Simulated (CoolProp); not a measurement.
A single-stage vapour-compression cycle with the fluid: evaporating at 204.15 K (dew point), condensing at 263.15 K (bubble point), superheat 10 K, subcooling 0 K, compressor efficiency 0.7, no pressure losses. The same conditions are run with several fluids, on thermodynamics alone (safety and materials aside).

The numbers come from the reference Helmholtz-energy equation of state of each fluid (C3F8 (R218): Lemmon 2006; ethane: Bücker 2006; ammonia: Gao 2020; R1123: Akasaka 2020; R13: Platzer 1990; CH2F2 (R32): Tillner-Roth 1997) in CoolProp. The equations of Platzer and Polt are older, rougher fits.

Rank C3F8 (R218), ethane, ammonia, R1123, R13, CH2F2 (R32) by cooling COP, highest first.

R1123 (1.80), CH2F2 (R32) (1.79), ammonia (1.72), ethane (1.70), R13 (1.65), C3F8 (R218) (1.63)

```tsv
fluid	pressure ratio	discharge temperature (K)	refrigerating effect (kJ/kg)	volumetric capacity (kJ/m³)
C3F8 (R218)	16.5	276.4	65.1	125
ethane	7.12	336.6	311	1450
ammonia	24.8	533.7	1230	138
R1123	12.0	332.3	159	500
R13	8.06	317.0	89.3	1040
CH2F2 (R32)	15.2	419.7	312	356
```
